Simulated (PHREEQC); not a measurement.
NaOH is added in steps, without added water, to 1 kg of water holding 0.033 mol HF, 0.00063 mol (CH3)4NF and 1.5e-05 mol H4SiO4, at 25 °C. O2 is buffered at 0.21 atm. No CO2 enters from the air. Nothing may precipitate in this run.

Base run: PHREEQC, ion-association model, phreeqc.dat. Each further column changes one thing. The table gives pH.

| NaOH added (mol) | base | temperature from 25 to 85 °C | temperature from 25 to 80 °C | temperature from 25 to 15 °C | solids may form |
|---|---|---|---|---|---|
| 0 | 2.37 | 2.63 | 2.60 | ? | 2.37 |
| 0.006094 | 2.67 | 3.08 | 3.04 | ? | 2.67 |
| 0.01341 | 3.02 | 3.50 | 3.45 | ? | 3.02 |
| 0.0195 | 3.32 | 3.81 | 3.77 | ? | 3.32 |
| 0.02559 | 3.70 | 4.20 | 4.15 | 3.62 | 3.70 |
| 0.03291 | 5.71 | 6.21 | 6.17 | ? | 5.71 |
| 0.039 | 11.69 | 10.18 | 10.27 | ? | 11.69 |

### Question
Complete the blanks.

### Answer

- 0, temperature from 25 to 15 °C: 2.33
- 0.006094, temperature from 25 to 15 °C: 2.62
- 0.01341, temperature from 25 to 15 °C: 2.96
- 0.0195, temperature from 25 to 15 °C: 3.25
- 0.03291, temperature from 25 to 15 °C: 5.65
- 0.039, temperature from 25 to 15 °C: 12.04

(CH3)4N+ isn't in the database: it is added as a free cation with an ion size of 4 Å. SiF6-2 is the database's only silicon fluoride. Away from 25 °C the constants follow the database's enthalpies or fits; those with neither stay at their 25 °C values. Solids allowed in the column 'solids may form': Quartz.
